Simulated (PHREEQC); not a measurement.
## Ultrapure water in contact with air or piping

Model water analysis in mg/L, 25 °C, pH 6.62, pe -1.5:

| constituent | mg/L |
|---|---|
| Na | 0.0499 |
| K | 0.0039 |
| Ca | 0.0245 |
| Mg | 0.00066 |
| Cl | 0.00595 |
| S(6) as SO4 | 0.119 |
| Alkalinity as HCO3 | 0.0506 |
| B | 0.000186 |
| Ba | 0.00014 |
| Br | 0.000156 |
| Sr | 0.000408 |
| Mn(2) | 0.00109 |

Valence states are taken as typed.

The numbers come from PHREEQC with the ion-association model, wateq4f.dat.

Each row changes one thing in this solution. Precipitation was switched off in this run.

```tsv
case	HCO3- (mol/kgw)	CO2 (mol/kgw)	CO3-2 (mol/kgw)	CaSO4 (mol/kgw)	H2BO3- (mol/kgw)	HSO4- (mol/kgw)	SI of Barite (BaSO4)	SI of Rhodochrosite (MnCO3)
as made	1.03e-6	5.53e-7	2.03e-10	1.48e-10	4.13e-11	2.86e-11	-4.94	-6.28
temperature from 25 to 65 °C at the same typed pH	5.66e-7	2.69e-7	1.75e-10	2.05e-10	7.84e-11	7.71e-11	-5.33	-6.22
Mn(2) from 0.00109 to 0.00327 mg/L	1.03e-6	5.53e-7	2.03e-10	1.48e-10	4.13e-11	2.86e-11	-4.94	-5.80
Ca from 0.0245 to 0.0735 mg/L	1.03e-6	5.52e-7	2.03e-10	4.41e-10	4.13e-11	2.86e-11	-4.94	-6.28
pH from 6.62 to 6.32 at the same alkalinity	1.29e-6	1.38e-6	1.27e-10	1.48e-10	2.07e-11	5.71e-11	-4.94	-6.48
all concentrations times 4 at the same typed pH	3.51e-6	1.88e-6	6.97e-10	2.31e-9	1.66e-10	1.14e-10	-3.74	-5.15
```

Away from 25 °C the constants follow the database's enthalpies or fits; those with neither stay at their 25 °C values.
